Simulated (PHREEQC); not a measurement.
PHREEQC input (ion-association model, phreeqc.dat):

```
SOLUTION 1
  temp 55
  units mol/kgw
  pH 7 charge
  Na 0.0382
  B 0.0074
  C(4) 0.0001
END
```

Output (species under 1e-12 mol/kgw left out):

```
Initial solution 1.

-----------------------------Solution composition------------------------------

	Elements           Molality       Moles

	B                 7.400e-03   7.400e-03
	C(4)              1.000e-04   1.000e-04
	Na                3.820e-02   3.820e-02

----------------------------Description of solution----------------------------

                                       pH  =  11.536      Charge balance
                                       pe  =   4.000
    Specific Conductance (µS/cm,  55°C)  = 12352
                        Density (g/cm³)  =   0.98763
                               Volume (L)  =   1.01440
                        Activity of water  =   0.999
                 Ionic strength (mol/kgw)  =   3.818e-02
                       Mass of water (kg)  =   1.000e+00
                 Total alkalinity (eq/kg)  =   3.820e-02
                       Total CO2 (mol/kg)  =   1.000e-04
                       Temperature (°C)  =  55.00
                  Electrical balance (eq)  =  -1.264e-12
 Percent error, 100*(Cat-|An|)/(Cat+|An|)  =  -0.00
                               Iterations  =   9
                                  Total H  = 1.110579e+02
                                  Total O  = 5.555934e+01

----------------------------Distribution of species----------------------------

                                               Log       Log       Log    mole V
   Species          Molality    Activity  Molality  Activity     Gamma  cm³/mol

   OH-             3.062e-02   2.512e-02    -1.514    -1.600    -0.086     -3.61
   H+              3.392e-12   2.910e-12   -11.470   -11.536    -0.067      0.00
   H2O             5.551e+01   9.987e-01     1.744    -0.001     0.000     18.28
B             7.400e-03
   H2BO3-          7.381e-03   6.110e-03    -2.132    -2.214    -0.082     (0)
   H3BO3           1.862e-05   1.879e-05    -4.730    -4.726     0.004     40.88
C(4)          1.000e-04
   NaCO3-          5.729e-05   4.742e-05    -4.242    -4.324    -0.082      0.38
   CO3-2           4.169e-05   2.031e-05    -4.380    -4.692    -0.312     -4.90
   HCO3-           1.016e-06   8.486e-07    -5.993    -6.071    -0.078     26.03
   NaHCO3          1.285e-08   1.297e-08    -7.891    -7.887     0.004      1.80
   CO2             4.737e-12   4.779e-12   -11.324   -11.321     0.004     35.92
Na            3.820e-02
   Na+             3.814e-02   3.171e-02    -1.419    -1.499    -0.080     -0.17
   NaCO3-          5.729e-05   4.742e-05    -4.242    -4.324    -0.082      0.38
   NaHCO3          1.285e-08   1.297e-08    -7.891    -7.887     0.004      1.80

------------------------------Saturation indices-------------------------------

  Phase               SI** log IAP   log K(328 K,   1 atm)

  CO2(g)           -9.57    -11.32   -1.75  CO2
  H2(g)           -31.20    -34.34   -3.14  H2
  H2O(g)           -0.81     -0.00    0.81  H2O
  O2(g)           -11.86    -14.90   -3.05  O2

**For a gas, SI = log10(fugacity). Fugacity = pressure * phi / 1 atm.
  For ideal gases, phi = 1.
```

Precipitation was switched off in this run. Complexes and solids missing from the database can't appear. Away from 25 °C the constants follow the database's enthalpies or fits; those with neither stay at their 25 °C values. Rows of some solids may be left out of the saturation table. The pe isn't typed and stays at its default of 4, so the indices of metals, sulfur and redox gases mean little. The printed conductance leaves out ions that have no diffusion coefficient in the database. Solids whose constants lack an enthalpy keep their 25 °C log K in the table.
